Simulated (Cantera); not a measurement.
An isothermal, constant-pressure homogeneous reactor starts with 0.497 % C2H4, 3.92 % O2, 95.6 % N2, at 1575 K and 5.00 bar.

Cantera simulation using GRI-Mech 3.0 (53 species, 325 reactions); the numbers are that mechanism's predictions, not measurements. GRI-Mech 3.0 was tuned for natural gas; its chemistry of ethylene as a main component is partial and can be far from experiment.

One state of this run: x C2H4 = <1e-12; x O2 = 0.0243; x HO2 = 1.78e-7; x C2H2 = <1e-12; x H2O2 = 6.54e-9; x CH4 = <1e-12; x CO = 2.45e-5. x: mole fraction; the columns are a selection and need not sum to one.

Q: Which value of t (s) does it belong to?
A) 0.00356
B) 0.00928
C) 7.66
D) 0.431

A: A, 0.00356
